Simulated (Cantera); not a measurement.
A perfectly stirred reactor is fed with C2H6 : O2 : N2 = 1 : 2.92 : 11 (molar parts), equivalence ratio 1.2, at 760 Torr; it is adiabatic with a 650 K inlet, and is followed from long to short residence time, starting on the burning branch (τ in s: 0.045, 0.016, 0.0055, 0.0019, 0.00067, 0.00024, 8.2e-05, 2.9e-05, 1e-05).

Model: GRI-Mech 3.0 (53 species, 325 reactions), integrated in Cantera.

What does this change do: O2 2.92 to 4 parts?


```csv
quantity,before,after
"blow-out, bracketed by the residence times tried","burning at 82.0 µs, out at 29.0 µs","burning at 29.0 µs, out at 10.0 µs"
x(C2H6) at τ = 45.0 ms,2.83e-7,1.27e-7
x(O2) at τ = 45.0 ms,0.00138,0.0358
x(NO) at τ = 45.0 ms,0.000996,0.00725
x(N2O) at τ = 45.0 ms,6.48e-8,4.46e-7
x(H2) at τ = 45.0 ms,0.0218,0.00596
x(C2H6) at τ = 0.670 ms,1.46e-5,8.31e-6
x(O2) at τ = 0.670 ms,0.00707,0.0454
x(NO) at τ = 0.670 ms,0.000373,0.000476
x(N2O) at τ = 0.670 ms,6.28e-8,2.25e-7
x(H2) at τ = 0.670 ms,0.0259,0.0104
```
